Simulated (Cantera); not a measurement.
Predominance diagram of Li at 1875 K against the partial pressures of O2 and H2O (log10, bar). Standard-state values (1 bar) from the NASA 1993 polynomials, evaluated with Cantera. Candidates: Li(l), LiH(l), LiOH(l), Li2O(l). Only these pure phases compete in this equilibrium. Not in the tables: the peroxide.

```
log p(H2O) \ log p(O2)
        columns: -14, -13, -12, -11, -10, -9, -8, -7, -6, -5, -4, -3, -2, -1, 0
      1  A A A A A A A B B B B B B B B
    0.3  A A A A A C C C C C C C C C C
   -0.4  A A A A C C C C C C C C C C C
   -1.1  A A C C C C C C C C C C C C C
   -1.9  A C C C C C C C C C C C C C C
   -2.6  C C C C C C C C C C C C C C C
   -3.3  C C C C C C C C C C C C C C C
     -4  C C C C C C C C C C C C C C C
   -4.7  C C C C C C C C C C C C C C C
   -5.4  C C C C C C C C C C C C C C C
   -6.1  C C C C C C C C C C C C C C C
   -6.9  C C C C C C C C C C C C C C C
   -7.6  C C C C C C C C C C C C C C C
   -8.3  C C C C C C C C C C C C C C C
     -9  C C C C C C C C C C C C C C C
```

A: out of reach (another gas would pass 10 bar, or a non-metal would condense); B: LiOH(l); C: Li2O(l).
